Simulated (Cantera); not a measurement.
Input: 1 mol HMDSO, 0.11 mol O3, a varied amount of N2, held at 62.0 Pa.

These are equilibrium values from Cantera (NASA tables, ideal gas, pure condensed phases), not measurements of a reactor. Candidate condensed phases: C, C6H6, C7H8, C8H18, H2O, Si, SiC, SiO2, Si2N2O, Si3N4; 151 gas species. The feed counts by its element totals alone. N2 is the only nitrogen source here; it is nearly inert below about 1500 K, so the nitride shown seldom forms there in practice. Mutual solubility and eutectic melting of coexisting phases are not modelled. Equilibrium is a limit: real reactors are often held back by kinetics, nucleation or transport.

Stable condensed phases, one row left out:

```
T in K \ n(N2) in mol
         2.1 4.5 6.9 9.3  12  14  17  19  21
   1750    A   A   A   A   A   A   A   A   A
   1650    A   A   A   A   A   A   A   A   A
   1550    A   A   A   A   A   A   A   A   A
   1450    A   A   A   A   A   A   A   A   A
   1350    A   B   B   B   B   B   B   B   B
   1150    C   C   C   C   C   C   C   C   C
   1050    C   C   C   C   C   C   C   C   C
    950    D   D   D   D   D   D   C   C   C
```

A: C + SiC; B: C + SiC + Si2N2O; C: C + Si2N2O; D: C + SiO2 + Si2N2O.

### Question
Give the row for 1250 K.

### Answer
2.1: C + Si2N2O; 4.5: C + Si2N2O; 6.9: C + Si2N2O; 9.3: C + Si2N2O; 12: C + Si2N2O; 14: C + Si2N2O; 17: C + Si2N2O; 19: C + Si2N2O; 21: C + Si2N2O.
